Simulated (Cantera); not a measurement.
**Stirred combustor or abatement burner**

A perfectly stirred reactor is fed with 6.70 % C₂H₆, 19.6 % O₂, 73.7 % N₂, equivalence ratio 1.2, at 1.01 bar; it is adiabatic with a 550 K inlet, and is followed from long to short residence time, starting on the burning branch (τ in s: 0.26, 0.076, 0.022, 0.0065, 0.0019, 0.00057, 0.00017, 4.9e-05, 1.4e-05, 4.2e-06).

Computed with Cantera and GRI-Mech 3.0 (53 species, 325 reactions).

| τ (s) | T (K) | x C₂H₆ | x O₂ | x NO | x C₂H₄ | x H₂O | x OH |
|---|---|---|---|---|---|---|---|
| 0.26 | 2338 | 6.87e-8 | 0.000572 | 0.000738 | 1.12e-7 | 0.163 | 0.00266 |
| 0.076 | 2326 | 2.25e-7 | 0.000853 | 0.000746 | 3.53e-7 | 0.162 | 0.00319 |
| 0.022 | 2303 | 7.20e-7 | 0.00151 | 0.000716 | 1.02e-6 | 0.160 | 0.00416 |
| 0.0065 | 2264 | 2.19e-6 | 0.00272 | 0.000612 | 2.58e-6 | 0.157 | 0.00545 |
| 0.0019 | 2211 | 6.64e-6 | 0.00456 | 0.000451 | 6.10e-6 | 0.153 | 0.00674 |
| 0.00057 | 2151 | 2.03e-5 | 0.00699 | 0.000305 | 1.47e-5 | 0.149 | 0.00756 |
| 0.00017 | 2087 | 7.08e-5 | 0.0111 | 0.000195 | 4.42e-5 | 0.146 | 0.00742 |
| 4.9e-5 | 550 | 0.0670 | 0.196 | <1e-12 | <1e-12 | <1e-12 | <1e-12 |
| 1.4e-5 | 550 | 0.0670 | 0.196 | <1e-12 | <1e-12 | <1e-12 | <1e-12 |
| 4.2e-6 | 550 | 0.0670 | 0.196 | <1e-12 | <1e-12 | <1e-12 | <1e-12 |
x: mole fraction; the columns are a selection and need not sum to one.
